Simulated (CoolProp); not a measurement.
A single-stage vapour-compression cycle with the fluid: evaporating at 203.15 K (dew point), condensing at 247.15 K (bubble point), superheat 8 K, subcooling 8 K, compressor efficiency 0.8, no pressure losses. The same conditions are run with several fluids, on thermodynamics alone (safety and materials aside).

Values from CoolProp's reference Helmholtz-energy equation of state of each fluid (ethylene: Smukala 2000; nitrous oxide: Lemmon 2006; R125: Lemmon 2005; propylene: Lemmon 2013; fluoroethane (R161): Wu 2012; R1234yf: Lemmon 2022).

```json
[
 {"fluid": "ethylene", "cooling COP": "2.89", "pressure ratio": "4.18", "discharge temperature (K)": "307.2", "refrigerating effect (kJ/kg)": "340", "volumetric capacity (kJ/m³)": "3090"},
 {"fluid": "nitrous oxide", "cooling COP": "2.99", "pressure ratio": "5.49", "discharge temperature (K)": "334.5", "refrigerating effect (kJ/kg)": "295", "volumetric capacity (kJ/m³)": "2110"},
 {"fluid": "R125", "cooling COP": "3.23", "pressure ratio": "8.91", "discharge temperature (K)": "277.6", "refrigerating effect (kJ/kg)": "141", "volumetric capacity (kJ/m³)": "294"},
 {"fluid": "propylene", "cooling COP": "3.24", "pressure ratio": "7.64", "discharge temperature (K)": "302.2", "refrigerating effect (kJ/kg)": "394", "volumetric capacity (kJ/m³)": "308"},
 {"fluid": "fluoroethane (R161)", "cooling COP": "3.20", "pressure ratio": "9.70", "discharge temperature (K)": "321.3", "refrigerating effect (kJ/kg)": "396", "volumetric capacity (kJ/m³)": "189"},
 {"fluid": "R1234yf", "cooling COP": "3.28", "pressure ratio": "10.6", "discharge temperature (K)": "277.7", "refrigerating effect (kJ/kg)": "164", "volumetric capacity (kJ/m³)": "120"}
]
```
